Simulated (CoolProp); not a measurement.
The fluid at 293.15 K and 0.153 MPa (liquid) is heated at constant pressure to 404.2 K. The same conditions are run with several fluids, on thermodynamics alone (safety and materials aside).

The numbers come from the reference Helmholtz-energy equation of state of each fluid (acetone: Lemmon 2006; R1336mzz(Z): McLinden 2020; octamethyltrisiloxane (MDM): Thol 2017; cyclohexane: Zhou 2014; the fluoroketone C6F12O (FK-5-1-12): McLinden 2015) in CoolProp.

```json
[
 {"fluid": "acetone", "heat (kJ/kg)": "696", "final phase": "gas", "final density (kg/m³)": "2.73"},
 {"fluid": "R1336mzz(Z)", "heat (kJ/kg)": "274", "final phase": "gas", "final density (kg/m³)": "7.68"},
 {"fluid": "octamethyltrisiloxane (MDM)", "heat (kJ/kg)": "212", "final phase": "liquid", "final density (kg/m³)": "[?]"},
 {"fluid": "cyclohexane", "heat (kJ/kg)": "561", "final phase": "gas", "final density (kg/m³)": "[?]"},
 {"fluid": "the fluoroketone C6F12O (FK-5-1-12)", "heat (kJ/kg)": "196", "final phase": "gas", "final density (kg/m³)": "[?]"}
]
```

Q: What belongs in the gaps?

A: 
- octamethyltrisiloxane (MDM), final density (kg/m³): 702
- cyclohexane, final density (kg/m³): 3.98
- the fluoroketone C6F12O (FK-5-1-12), final density (kg/m³): 15.0
